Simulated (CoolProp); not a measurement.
The fluid at 356.31 K and 0.419 MPa is throttled through a valve to 0.26 MPa with no heat exchange. The same conditions are run with several fluids, on thermodynamics alone (safety and materials aside).

Values from CoolProp's reference Helmholtz-energy equation of state of each fluid (chlorine: Thol 2021; chloromethane (R40): Thol 2014; R236EA: Rui 2013; CHF3 (R23): Penoncello 2003; R404A: Lemmon 2003). Blends and air are pseudo-pure fits.

### Question
Rank chlorine, chloromethane (R40), R236EA, CHF3 (R23), R404A by temperature change (K), highest first.

### Answer
CHF3 (R23) (-1.2), R404A (-1.6), R236EA (-2.3), chlorine (-3.1), chloromethane (R40) (-3.3)

```csv
fluid,final density (kg/m³)
chlorine,6.40
chloromethane (R40),4.59
R236EA,14.1
CHF3 (R23),6.23
R404A,8.81
```
